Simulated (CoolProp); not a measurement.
The fluid at 293.15 K and 0.0103 MPa expands adiabatically to 0.00243 MPa with isentropic efficiency 0.9. The same conditions are run with several fluids, on thermodynamics alone (safety and materials aside).

Values from CoolProp's reference Helmholtz-energy equation of state of each fluid (methanol: de Reuck 1993; hydrogen sulfide: Lemmon 2006; hydrogen chloride: Thol 2018; CF3OCH3 (HFE-143m): Akasaka 2012).

Task: Rank methanol, hydrogen sulfide, hydrogen chloride, CF3OCH3 (HFE-143m) by work (kJ/kg), highest first.

Result: methanol (90.0), hydrogen sulfide (78.2), hydrogen chloride (71.2), CF3OCH3 (HFE-143m) (29.5)

| fluid | final temperature (K) | final phase | final density (kg/m³) |
|---|---|---|---|
| methanol | 265.3 | two-phase, vapour fraction 0.956 | 0.0373 |
| hydrogen sulfide | 214.0 | gas | 0.0466 |
| hydrogen chloride | 204.0 | gas | 0.0523 |
| CF3OCH3 (HFE-143m) | 259.0 | gas | 0.113 |
